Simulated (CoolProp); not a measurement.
A single-stage vapour-compression cycle with the fluid: evaporating at 279.15 K (dew point), condensing at 318.15 K (bubble point), superheat 10 K, subcooling 2 K, compressor efficiency 0.9, no pressure losses. The same conditions are run with several fluids, on thermodynamics alone (safety and materials aside).

Values from CoolProp's reference Helmholtz-energy equation of state of each fluid (CF3OCH3 (HFE-143m): Akasaka 2012; R1234yf: Lemmon 2022; R134a: Tillner-Roth 1994; trans-2-butene: Lemmon 2005; cyclopentane: Gedanitz 2015; n-pentane: Thol 2019).

```json
[
 {"fluid": "CF3OCH3 (HFE-143m)", "cooling COP": "5.30", "pressure ratio": "3.14", "discharge temperature (K)": "330.6", "refrigerating effect (kJ/kg)": "149", "volumetric capacity (kJ/m³)": "2150"},
 {"fluid": "R1234yf", "cooling COP": "5.11", "pressure ratio": "2.99", "discharge temperature (K)": "326.5", "refrigerating effect (kJ/kg)": "117", "volumetric capacity (kJ/m³)": "2390"},
 {"fluid": "R134a", "cooling COP": "5.30", "pressure ratio": "3.20", "discharge temperature (K)": "(withheld)", "refrigerating effect (kJ/kg)": "150", "volumetric capacity (kJ/m³)": "2530"},
 {"fluid": "trans-2-butene", "cooling COP": "(withheld)", "pressure ratio": "3.43", "discharge temperature (K)": "331.5", "refrigerating effect (kJ/kg)": "(withheld)", "volumetric capacity (kJ/m³)": "986"},
 {"fluid": "cyclopentane", "cooling COP": "5.84", "pressure ratio": "(withheld)", "discharge temperature (K)": "(withheld)", "refrigerating effect (kJ/kg)": "(withheld)", "volumetric capacity (kJ/m³)": "(withheld)"},
 {"fluid": "n-pentane", "cooling COP": "5.67", "pressure ratio": "4.27", "discharge temperature (K)": "324.0", "refrigerating effect (kJ/kg)": "311", "volumetric capacity (kJ/m³)": "303"}
]
```

Problem. Some entries are withheld; supply them.

Solution. 
- R134a, discharge temperature (K): 334.1
- trans-2-butene, cooling COP: 5.64
- trans-2-butene, refrigerating effect (kJ/kg): 330
- cyclopentane, pressure ratio: 4.66
- cyclopentane, discharge temperature (K): 340.0
- cyclopentane, refrigerating effect (kJ/kg): 364
- cyclopentane, volumetric capacity (kJ/m³): 202
